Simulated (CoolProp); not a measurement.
The fluid at 412.18 K and 0.059 MPa expands adiabatically to 0.0149 MPa with isentropic efficiency 0.7. The same conditions are run with several fluids, on thermodynamics alone (safety and materials aside).

Values from CoolProp's reference Helmholtz-energy equation of state of each fluid (n-perfluorohexane: Gao 2022; diethyl ether: Thol 2014; R21: Platzer 1990; vinyl chloride: Thol 2022; p-xylene: Zhou 2012). The equations of Platzer and Polt are older, rougher fits.

```json
[
 {"fluid": "n-perfluorohexane", "work (kJ/kg)": "(withheld)", "final temperature (K)": "(withheld)", "final density (kg/m³)": "1.51"},
 {"fluid": "diethyl ether", "work (kJ/kg)": "(withheld)", "final temperature (K)": "(withheld)", "final density (kg/m³)": "(withheld)"},
 {"fluid": "R21", "work (kJ/kg)": "29.5", "final temperature (K)": "367.9", "final density (kg/m³)": "(withheld)"},
 {"fluid": "vinyl chloride", "work (kJ/kg)": "48.2", "final temperature (K)": "364.5", "final density (kg/m³)": "(withheld)"},
 {"fluid": "p-xylene", "work (kJ/kg)": "29.5", "final temperature (K)": "392.0", "final density (kg/m³)": "(withheld)"}
]
```

Question: Some entries are withheld; supply them.

Answer: 
- n-perfluorohexane, work (kJ/kg): 9.50
- n-perfluorohexane, final temperature (K): 401.9
- diethyl ether, work (kJ/kg): 42.6
- diethyl ether, final temperature (K): 389.9
- diethyl ether, final density (kg/m³): 0.342
- R21, final density (kg/m³): 0.502
- vinyl chloride, final density (kg/m³): 0.308
- p-xylene, final density (kg/m³): 0.489
